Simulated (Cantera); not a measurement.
A perfectly stirred reactor is fed with C₂H₄ : O₂ : N₂ = 1 : 3.9 : 14.6 (molar parts), at 9.87 atm; it is adiabatic with a 548 K inlet, and is followed from long to short residence time, starting on the burning branch (τ in s: 0.044, 0.013, 0.0041, 0.0013, 0.00038, 0.00012, 3.6e-05, 1.1e-05, 3.3e-06).

Detailed kinetics in Cantera: GRI-Mech 3.0 (53 species, 325 reactions). GRI-Mech 3.0 was tuned for natural gas; its chemistry of ethylene as a main component is partial and can be far from experiment.

Problem. What does this change do: pressure from 9.87 atm to 0.355 atm?

Solution. 
```json
[
 {"quantity": "blow-out, bracketed by the residence times tried", "before": "burning at 11.0 µs, out at 3.30 µs", "after": "burning at 0.120 ms, out at 36.0 µs"},
 {"quantity": "x(C₂H₄) at τ = 44.0 ms", "before": "4.77e-7", "after": "3.41e-6"},
 {"quantity": "x(O₂) at τ = 44.0 ms", "before": "0.0443", "after": "0.0492"},
 {"quantity": "x(C₂H) at τ = 44.0 ms", "before": "3.30e-9", "after": "2.12e-8"},
 {"quantity": "x(H₂O) at τ = 44.0 ms", "before": "0.101", "after": "0.0948"},
 {"quantity": "x(CH₃) at τ = 44.0 ms", "before": "4.76e-8", "after": "4.78e-7"},
 {"quantity": "x(C₂H₄) at τ = 0.380 ms", "before": "3.05e-5", "after": "0.000164"},
 {"quantity": "x(O₂) at τ = 0.380 ms", "before": "0.0483", "after": "0.0621"},
 {"quantity": "x(C₂H) at τ = 0.380 ms", "before": "1.82e-7", "after": "2.42e-7"},
 {"quantity": "x(H₂O) at τ = 0.380 ms", "before": "0.0984", "after": "0.0796"},
 {"quantity": "x(CH₃) at τ = 0.380 ms", "before": "3.58e-6", "after": "2.23e-5"}
]
```
